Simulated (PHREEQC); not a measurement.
Model water analysis in mg/L, 25 °C, pH 3.61, pe 8.8:

```
constituent  mg/L
-----------  ----
Na            516
K            1.32
Ca            169
Mg           6.47
Cl            213
S(6) as SO4  1350
Zn           7.33
Sr           1.75
Al           21.9
Cu(2)        5.61
Br             65
```

Valence states are taken as typed.

All values are PHREEQC results (ion-association model, phreeqc.dat), not measurements.

Each row changes one thing in this solution. No solid was allowed to form.

| case | ionic strength (mol/kgw) | SO4-2 (mol/kgw) | Ca+2 (mol/kgw) | CaSO4 (mol/kgw) | AlSO4+ (mol/kgw) | NaSO4- (mol/kgw) | SI of Gypsum (CaSO4:2H2O) | SI of Celestite (SrSO4) |
|---|---|---|---|---|---|---|---|---|
| as made | 0.0443 | 0.0111 | 0.00291 | 0.00132 | 0.000595 | 0.000577 | -0.55 | -0.80 |
| Na from 516 to 1030 mg/L | 0.0554 | 0.0108 | [?] | 0.00119 | 0.000586 | 0.00106 | -0.59 | -0.85 |
| temperature from 25 to 55 °C at the same typed pH | 0.0433 | 0.0107 | [?] | [?] | 0.000600 | 0.000639 | -0.55 | -0.71 |
| all concentrations times 4 at the same typed pH | 0.162 | 0.0391 | 0.00989 | 0.00712 | 0.00215 | 0.00526 | +0.20 | -0.06 |

### Question
Fill in the missing entries.

### Answer

- Na from 516 to 1030 mg/L, Ca+2 (mol/kgw): 0.00304
- temperature from 25 to 55 °C at the same typed pH, Ca+2 (mol/kgw): 0.00281
- temperature from 25 to 55 °C at the same typed pH, CaSO4 (mol/kgw): 0.00141

Some of these states are supersaturated (in Gypsum, for instance). At this temperature some constants are extrapolated from 25 °C, and those without enthalpy data are left unchanged.
